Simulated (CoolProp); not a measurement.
A single-stage vapour-compression cycle with the fluid: evaporating at 262.15 K (dew point), condensing at 312.15 K (bubble point), superheat 2 K, subcooling 0 K, compressor efficiency 0.7, no pressure losses. The same conditions are run with several fluids, on thermodynamics alone (safety and materials aside).

Computed with CoolProp (reference Helmholtz-energy equation of state of each fluid (propane: Lemmon 2009; sulfur dioxide: Gao 2016; isopentane: Lemmon 2006; n-perfluoropentane: Gao 2022; R1234yf: Lemmon 2022; C3F8 (R218): Lemmon 2006)).

### Question
Rank propane, sulfur dioxide, isopentane, n-perfluoropentane, R1234yf, C3F8 (R218) by cooling COP, highest first.

### Answer
sulfur dioxide (3.03), isopentane (2.98), propane (2.78), R1234yf (2.64), n-perfluoropentane (2.38), C3F8 (R218) (1.97)

```csv
fluid,pressure ratio,discharge temperature (K),refrigerating effect (kJ/kg),volumetric capacity (kJ/m³)
propane,4.01,333.5,262,1910
sulfur dioxide,6.31,431.0,322,936
isopentane,7.00,321.6,263,184
n-perfluoropentane,8.19,312.1,51.8,120
R1234yf,4.65,321.5,104,1250
C3F8 (R218),4.36,312.2,40.0,1090
```

The compression ends wet for: n-perfluoropentane; C3F8 (R218).
